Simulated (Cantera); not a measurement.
Cantera run:

```python
import numpy as np
import cantera as ct

gas_names = """
    O2 SO2
""".split()
cond_names = """
    Fe(a) FeO(s) FeS(c) Fe2O3(s) Fe2S3O12(s) Fe3O4(s)
""".split()


# ... load() reads the species with a 1 bar reference pressure and builds the phases ...
species = {s.name: s for s in load("nasa_gas.yaml", gas_names) + load("nasa_condensed.yaml", cond_names)}
T = 1100
g = {n: (s.thermo.h(T) - T * s.thermo.s(T)) / (ct.gas_constant * T * np.log(10)) for n, s in species.items()}
valid = cond_names  # the entries whose range holds T


def stable(la, lb):
    # potentials (over RT ln 10) of the two non-metals from log10 p(O2) and log10 p(SO2) in bar
    mu = {}
    mu["O"] = (g["O2"] + la) / 2
    mu["S"] = (g["SO2"] + lb - 2 * mu["O"]) / 1
    cost = {}
    for n in valid:
        c = species[n].composition
        cost[n] = (g[n] - sum(c.get(e, 0) * m for e, m in mu.items())) / c["Fe"]
    return min(cost, key=cost.get)


results = []
for lb in [0, -1.8, -3.7, -5.5, -7.3, -9.2, -11, -12.8, -14.7, -16.5, -18.3, -20.2, -22]:
    row = [stable(la, lb) for la in [-13, -12.3, -11.6, -10.9, -10.3, -9.6, -8.9, -8.2, -7.5, -6.8, -6.2, -5.5, -4.8, -4.1, -3.4, -2.7, -2.1, -1.4, -0.7, 0]]
    results.append(row)
    print(f"{lb:6.1f}  " + " ".join(f"{valid.index(n):x}" for n in row))
print("key: " + ", ".join(f"{i:x} {n}" for i, n in enumerate(valid)))
```

Result:

```
   0.0  2 5 5 5 5 5 5 3 3 3 3 3 3 3 3 3 3 3 3 3
  -1.8  5 5 5 5 5 5 5 3 3 3 3 3 3 3 3 3 3 3 3 3
  -3.7  5 5 5 5 5 5 5 3 3 3 3 3 3 3 3 3 3 3 3 3
  -5.5  5 5 5 5 5 5 5 3 3 3 3 3 3 3 3 3 3 3 3 3
  -7.3  5 5 5 5 5 5 5 3 3 3 3 3 3 3 3 3 3 3 3 3
  -9.2  5 5 5 5 5 5 5 3 3 3 3 3 3 3 3 3 3 3 3 3
 -11.0  5 5 5 5 5 5 5 3 3 3 3 3 3 3 3 3 3 3 3 3
 -12.8  5 5 5 5 5 5 5 3 3 3 3 3 3 3 3 3 3 3 3 3
 -14.7  5 5 5 5 5 5 5 3 3 3 3 3 3 3 3 3 3 3 3 3
 -16.5  5 5 5 5 5 5 5 3 3 3 3 3 3 3 3 3 3 3 3 3
 -18.3  5 5 5 5 5 5 5 3 3 3 3 3 3 3 3 3 3 3 3 3
 -20.2  5 5 5 5 5 5 5 3 3 3 3 3 3 3 3 3 3 3 3 3
 -22.0  5 5 5 5 5 5 5 3 3 3 3 3 3 3 3 3 3 3 3 3
key: 0 Fe(a), 1 FeO(s), 2 FeS(c), 3 Fe2O3(s), 4 Fe2S3O12(s), 5 Fe3O4(s)
```

Cantera with NASA thermochemical tables; ideal gases at 1 bar, condensed phases pure. FeO, FeS: taken at fixed stoichiometry.
